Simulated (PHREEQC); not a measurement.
Part of a PHREEQC output (ion-association model, wateq4f.dat) (species under 1e-09 mol/kgw left out):

```
Initial solution 1.

-----------------------------Solution composition------------------------------

	Elements           Molality       Moles

	B                 6.420e-03   6.420e-03
	Ca                1.400e-04   1.400e-04
	F                 2.480e-02   2.480e-02
	N(-3)             6.200e-03   6.200e-03
	Na                1.100e-04   1.100e-04

----------------------------Description of solution----------------------------

                                       pH  =   3.045      Charge balance
                                       pe  =   4.000
                        Activity of water  =   1.000
                 Ionic strength (mol/kgw)  =   7.704e-03
                       Mass of water (kg)  =   1.000e+00
                 Total alkalinity (eq/kg)  =  -1.821e-02
                       Temperature (°C)  =  20.00
                  Electrical balance (eq)  =   3.308e-12
 Percent error, 100*(Cat-|An|)/(Cat+|An|)  =   0.00
                               Iterations  =   9
                                  Total H  = 1.110457e+02
                                  Total O  = 5.551098e+01

----------------------------Distribution of species----------------------------

                                               Log       Log       Log    mole V
   Species          Molality    Activity  Molality  Activity     Gamma  cm³/mol

   H+              9.777e-04   9.015e-04    -3.010    -3.045    -0.035      0.00
   H2O             5.551e+01   9.997e-01     1.744    -0.000     0.000     18.05
B             6.420e-03
   BF4-            4.389e-03   3.989e-03    -2.358    -2.399    -0.041     (0)
   H3BO3           1.246e-03   1.248e-03    -2.905    -2.904     0.001     (0)
   BF3OH-          5.498e-04   4.998e-04    -3.260    -3.301    -0.041     (0)
   BF2(OH)2-       2.348e-04   2.134e-04    -3.629    -3.671    -0.041     (0)
   BF(OH)3-        1.118e-06   1.017e-06    -5.951    -5.993    -0.041     (0)
Ca            1.400e-04
   Ca+2            1.382e-04   9.697e-05    -3.859    -4.013    -0.154     (0)
   CaF+            1.768e-06   1.619e-06    -5.752    -5.791    -0.038     (0)
F             2.480e-02
   BF4-            4.389e-03   3.989e-03    -2.358    -2.399    -0.041     (0)
   HF              2.664e-03   2.669e-03    -2.574    -2.574     0.001     (0)
   F-              2.368e-03   2.158e-03    -2.626    -2.666    -0.040     (0)
   BF3OH-          5.498e-04   4.998e-04    -3.260    -3.301    -0.041     (0)
   BF2(OH)2-       2.348e-04   2.134e-04    -3.629    -3.671    -0.041     (0)
   HF2-            2.326e-05   2.120e-05    -4.633    -4.674    -0.040     (0)
   H2F2            2.215e-05   2.219e-05    -4.655    -4.654     0.001     (0)
   CaF+            1.768e-06   1.619e-06    -5.752    -5.791    -0.038     (0)
   BF(OH)3-        1.118e-06   1.017e-06    -5.951    -5.993    -0.041     (0)
   NaF             1.244e-07   1.247e-07    -6.905    -6.904     0.001     (0)
N(-3)         6.200e-03
   NH4+            6.200e-03   5.659e-03    -2.208    -2.247    -0.040     (0)
   NH3             2.497e-09   2.497e-09    -8.603    -8.603     0.000     (0)
Na            1.100e-04
   Na+             1.099e-04   1.004e-04    -3.959    -3.998    -0.039     (0)
   NaF             1.244e-07   1.247e-07    -6.905    -6.904     0.001     (0)

------------------------------Saturation indices-------------------------------

  Phase               SI** log IAP   log K(293 K,   1 atm)

  Fluorite          1.31     -9.35  -10.66  CaF2
  H2(g)           -14.09    -17.22   -3.13  H2
  H2O(g)           -1.64     -0.00    1.64  H2O
  NH3(g)          -10.47     -8.60    1.87  NH3
  O2(g)           -56.73    -59.59   -2.85  O2
  Portlandite     -21.11      2.08   23.19  Ca(OH)2

**For a gas, SI = log10(fugacity). Fugacity = pressure * phi / 1 atm.
  For ideal gases, phi = 1.
```

**Question.** What share of the F does its main species hold, and what mean charge does dissolved F carry?

**Answer.** BF4- holds 71 % of the F; over all its species the charge per F is -0.30.

Precipitation was switched off in this run. The solution is supersaturated, for example in Fluorite, so a real one may precipitate; this is no full list. Real BF4- forms and hydrolyses slowly; the run takes it at equilibrium. Rows of some solids may be left out of the saturation table. The pe isn't typed and stays at its default of 4, so the indices of metals, sulfur and redox gases mean little.
